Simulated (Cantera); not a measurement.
A freely propagating, adiabatic, planar premixed flame of C2H6 : O2 : N2 = 1 : 2.5 : 9.4 (molar parts), equivalence ratio 1.4, unburnt at 523 K and 760 Torr; mixture-averaged transport, grid criteria slope 0.08 and curve 0.16, no radiation.

Cantera simulation using GRI-Mech 3.0 (53 species, 325 reactions); the numbers are that mechanism's predictions, not measurements. Burning velocities carry a grid error of a few per cent, more on coarse grids.

What does this change do: 0.57 parts CO2 added?


```json
[
 {"quantity": "laminar burning velocity", "before": "77.9 cm/s", "after": "62.0 cm/s"},
 {"quantity": "thermal thickness", "before": "0.373 mm", "after": "0.430 mm"},
 {"quantity": "peak x(CO)", "before": "0.0971", "after": "0.100"},
 {"quantity": "peak x(HO2)", "before": "0.000397", "after": "0.000384"},
 {"quantity": "peak x(C2H2)", "before": "0.00435", "after": "0.00376"},
 {"quantity": "peak x(CH2)", "before": "0.000102", "after": "7.40e-5"}
]
```
